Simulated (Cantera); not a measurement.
An isothermal, constant-pressure homogeneous reactor starts with C₂H₄ : O₂ : N₂ = 0.011 : 0.042 : 1 (molar parts), at 1248 K and 3530 Torr.

Cantera simulation using GRI-Mech 3.0 (53 species, 325 reactions); the numbers are that mechanism's predictions, not measurements. GRI-Mech 3.0 was tuned for natural gas; its chemistry of ethylene as a main component is partial and can be far from experiment. The temperature is held fixed by assumption; the heat of reaction is taken as removed at once.

x: mole fraction; the columns are a selection and need not sum to one.

| t (s) | x C₂H₄ | x O₂ | x H₂ | x OH | x CH₂ | x CH₂CO |
|---|---|---|---|---|---|---|
| 2.00e-5 | 0.0104 | 0.0399 | 1.53e-8 | 4.19e-12 | <1e-12 | 6.69e-11 |
| 4.85e-5 | 0.0104 | 0.0399 | 3.72e-8 | 1.81e-11 | <1e-12 | 5.26e-10 |
| 0.000118 | 0.0104 | 0.0399 | 9.57e-8 | 3.84e-10 | <1e-12 | 1.40e-8 |
| 0.000285 | 0.00802 | 0.0368 | 0.000714 | 7.35e-5 | 6.85e-7 | 0.000784 |
| 0.000691 | 0.000161 | 0.0192 | 0.00215 | 3.99e-5 | 1.53e-7 | 0.000145 |
| 0.00168 | <1e-12 | 0.0128 | 0.000143 | 4.17e-5 | 5.51e-12 | 8.76e-11 |
| 0.00406 | <1e-12 | ? | ? | ? | <1e-12 | <1e-12 |
| 0.00985 | <1e-12 | 0.00894 | 1.70e-5 | 1.30e-5 | <1e-12 | <1e-12 |
| 0.0239 | <1e-12 | 0.00862 | ? | ? | <1e-12 | <1e-12 |
| 0.0579 | <1e-12 | 0.00855 | 4.09e-7 | 3.66e-6 | <1e-12 | <1e-12 |
| 0.140 | <1e-12 | 0.00855 | 3.88e-8 | 1.87e-6 | <1e-12 | <1e-12 |
| 0.340 | <1e-12 | 0.00855 | 6.39e-9 | 1.16e-6 | <1e-12 | <1e-12 |
| 0.825 | <1e-12 | 0.00855 | 3.96e-9 | 8.94e-7 | <1e-12 | <1e-12 |
| 2.00 | <1e-12 | 0.00855 | 3.50e-9 | 7.89e-7 | <1e-12 | <1e-12 |

Task: Complete the blanks.

Result: 
- 0.00406, x O₂: 0.0101
- 0.00406, x H₂: 6.12e-5
- 0.00406, x OH: 2.52e-5
- 0.0239, x H₂: 3.24e-6
- 0.0239, x OH: 6.81e-6
